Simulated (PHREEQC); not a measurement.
Predominance of Cu at 25 °C: total Cu 0.0002 mol/kgw, in an inert sodium salt; pH is set by adding NaOH or an inert acid, and the ionic strength runs from 0.0018 to 0.58 mol/kgw over the map. No CO2 enters from the air. The second axis is log10 of total S(6) in mol/kgw; Cu is present as Cu(2), under 0.21 atm of O2. Only these solids could form: Tenorite, Brochantite, Antlerite, Chalcanthite.  Each point names the form that holds most of the Cu.

Model: ion-association model, wateq4f.dat, run in PHREEQC.

```
log total S(6) | pH from 4 to 13 in steps of 0.75
  -0.9 | 2 2 2 3 1 1 1 1 1 1 1 1 1
 -1.32 | 2 2 2 3 1 1 1 1 1 1 1 1 1
 -1.73 | 2 2 2 3 1 1 1 1 1 1 1 1 1
 -2.15 | 2 2 2 3 1 1 1 1 1 1 1 1 1
 -2.57 | 2 2 2 1 1 1 1 1 1 1 1 1 1
 -2.98 | 2 2 2 1 1 1 1 1 1 1 1 1 1
  -3.4 | 2 2 2 1 1 1 1 1 1 1 1 1 1
 -3.82 | 2 2 2 1 1 1 1 1 1 1 1 1 1
 -4.23 | 2 2 2 1 1 1 1 1 1 1 1 1 1
 -4.65 | 2 2 2 1 1 1 1 1 1 1 1 1 1
 -5.07 | 2 2 2 1 1 1 1 1 1 1 1 1 1
 -5.48 | 2 2 2 1 1 1 1 1 1 1 1 1 1
  -5.9 | 2 2 2 1 1 1 1 1 1 1 1 1 1
```

Key: 1 = Tenorite (solid), 2 = Cu+2, 3 = Brochantite (solid).

Phases and species missing from the database can't appear, and slow reactions may keep a real system off this map.
